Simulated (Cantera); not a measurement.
Al2O3 + MgCl2 + O2 (silicates and aluminates)

Feed: 1 mol Al2O3, 2.2 mol MgCl2, 0.15 mol O2, held at 10000 Pa.

Cantera equilibrium calculation (NASA polynomials, part measured and part estimated; ideal gas, pure solids and liquids). Candidate condensed phases: Al, AlCl3, Al2O3, Mg, MgAl2O4, MgCl2, MgO; 22 gas species. Mutual solubility and eutectic melting of coexisting phases are not modelled. The tables' values for AlCl2 are old estimates; treat these amounts as uncertain. Condensed phases not in the tables: alloys, solid solutions and most ternary compounds. Equilibrium is a limit: real reactors are often held back by kinetics, nucleation or transport.

```csv
T (K),x MgCl2,x Cl,x Cl2,x AlCl3,n Al2O3(s),n MgAl2O4(s),n Al2O3(l)
1573,0.743,0.0890,0.0909,0.0773,0.358,0.556,0
1648,0.748,0.122,0.0708,0.0589,0.433,0.500,0
1723,0.748,0.155,0.0510,0.0458,0.488,0.459,0
1798,0.746,0.183,0.0341,0.0365,0.529,0.428,0
1873,0.744,0.204,0.0215,0.0298,0.559,0.405,0
1948,0.743,0.218,0.0131,0.0249,0.581,0.388,0
2023,0.743,0.227,0.00793,0.0213,0.597,0.376,0
2098,0.743,0.232,0.00484,0.0185,0.609,0.368,0
2173,0.743,0.236,0.00302,0.0163,0.616,0.362,0
2248,0.741,0.239,0.00193,0.0146,0.619,0.359,0
2323,0.736,0.242,0.00128,0.0132,0.616,0.361,0
2398,0.733,0.246,0.000871,0.00853,0,0.350,0.630
```
x: gas mole fraction; n: condensed amount in mol.

From 1573 K to 2323 K the condensed part is Al2O3(s) + MgAl2O4(s). At 2398 K the condensed part is Al2O3(l) + MgAl2O4(s). The main Al-bearing gas is AlCl3 throughout. The share of Al in condensed phases is highest at 2398 K (98.0 %) and lowest at 1573 K (91.4 %).
